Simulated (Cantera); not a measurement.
**Reactions in the system C-O-S**

Source: NASA polynomial tables (part measured, part estimated), evaluated in Cantera. Values are per mole of reaction as written; species without (g) are pure solids or liquids, kept so even where they would boil at 1 bar.

3 C + O₃(g) + 3 S → 3 COS(g)

```csv
T (K),ΔH° (kJ),ΔS° (J/K),ΔG° (kJ),log10 K
423,-566.1,318.6,-700.9,86.54
473,-569.2,311.6,-716.6,79.14
523,-572.5,304.9,-732.0,73.11
573,-575.7,299.2,-747.1,68.11
623,-578.4,294.7,-762.0,63.88
673,-580.7,291.1,-776.6,60.27
723,-582.8,288.2,-791.1,57.15
773,-584.7,285.5,-805.4,54.42
823,-586.9,282.8,-819.6,52.02
```

2 O(g) + CS₂(g) + C → 2 COS(g)

```tsv
T (K)	ΔH° (kJ)	ΔS° (J/K)	ΔG° (kJ)	log10 K
423	-893.8	-107.5	-848.3	104.76
473	-894.4	-108.8	-842.9	93.08
523	-895.0	-110.0	-837.5	83.64
573	-895.6	-111.1	-831.9	75.84
623	-896.1	-112.0	-826.4	69.28
673	-896.7	-112.8	-820.7	63.70
723	-897.2	-113.6	-815.1	58.89
773	-897.7	-114.3	-809.4	54.69
823	-898.2	-114.9	-803.6	51.01
```

O₃(g) + 3 CS₂(g) → 6 S + 3 CO(g)

```tsv
T (K)	ΔH° (kJ)	ΔS° (J/K)	ΔG° (kJ)	log10 K
423	-803.7	-113.3	-755.8	93.32
473	-797.3	-99.0	-750.5	82.87
523	-790.9	-86.1	-745.8	74.49
573	-785.2	-75.7	-741.8	67.62
623	-780.6	-68.0	-738.2	61.89
673	-777.0	-62.5	-735.0	57.04
723	-774.2	-58.4	-731.9	52.88
773	-771.6	-54.9	-729.1	49.27
823	-768.8	-51.5	-726.5	46.11
```
